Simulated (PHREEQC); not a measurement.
Part of a PHREEQC output (ion-association model, phreeqc.dat) (species under 1e-09 mol/kgw left out):

```
Initial solution 1.

-----------------------------Solution composition------------------------------

	Elements           Molality       Moles

	F                 2.100e-02   2.100e-02

----------------------------Description of solution----------------------------

                                       pH  =   2.457      Charge balance
                                       pe  =   4.000
    Specific Conductance (µS/cm,  25°C)  = 1422
                        Density (g/cm³)  =   0.99725
                               Volume (L)  =   1.00318
                        Activity of water  =   1.000
                 Ionic strength (mol/kgw)  =   3.712e-03
                       Mass of water (kg)  =   1.000e+00
                 Total alkalinity (eq/kg)  =  -2.100e-02
                       Temperature (°C)  =  25.00
                  Electrical balance (eq)  =   1.387e-12
 Percent error, 100*(Cat-|An|)/(Cat+|An|)  =   0.00
                               Iterations  =   7
                                  Total H  = 1.110334e+02
                                  Total O  = 5.550622e+01

----------------------------Distribution of species----------------------------

                                               Log       Log       Log    mole V
   Species          Molality    Activity  Molality  Activity     Gamma  cm³/mol

   H+              3.712e-03   3.494e-03    -2.430    -2.457    -0.026      0.00
   H2O             5.551e+01   9.996e-01     1.744    -0.000     0.000     18.07
F             2.100e-02
   HF              1.706e-02   1.707e-02    -1.768    -1.768     0.000     12.50
   F-              3.484e-03   3.259e-03    -2.458    -2.487    -0.029     -1.29
   HF2-            2.281e-04   2.135e-04    -3.642    -3.671    -0.029     22.09

------------------------------Saturation indices-------------------------------

  Phase               SI** log IAP   log K(298 K,   1 atm)

  H2(g)           -12.96    -16.06   -3.10  H2
  H2O(g)           -1.50     -0.00    1.50  H2O
  O2(g)           -57.36    -60.25   -2.89  O2

**For a gas, SI = log10(fugacity). Fugacity = pressure * phi / 1 atm.
  For ideal gases, phi = 1.
```

What share of the F does its main species hold, and what mean charge does dissolved F carry?

HF holds 81 % of the F; over all its species the charge per F is -0.18.

This is a speciation only: nothing precipitates in the calculation. Species that the database lacks are ignored. Rows of some solids may be left out of the saturation table. The pe isn't typed and stays at its default of 4, so the indices of metals, sulfur and redox gases mean little. The printed conductance leaves out ions that have no diffusion coefficient in the database.
